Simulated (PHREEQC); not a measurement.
Synthetic water in mg/kgw, 25 °C, pH 1.83, pe 8.4: Na 31.2; K 30.6; Ca 1110; Mg 28.6; Cl 834; S(6) as SO4 6060; Pb 2.19; O(0) (dissolved oxygen) 3.09; Cu(2) 5.49; Ba 8.25; Sr 5.79; Fe(3) 46.2.

Valence states are taken as typed.

Computed with PHREEQC (ion-association model, wateq4f.dat).

The ionic strength comes out as 0.124 mol/kgw. What activity coefficients do CuCl+, FeOH+2, NaSO4-, Ba+2, K+ get?

CuCl+ 0.75, FeOH+2 0.35, NaSO4- 0.77, Ba+2 0.35, K+ 0.75.

Precipitation was switched off in this run. Examples of supersaturated solids here: Barite, Gypsum. Others may be too. Complexes and solids missing from the database can't appear.
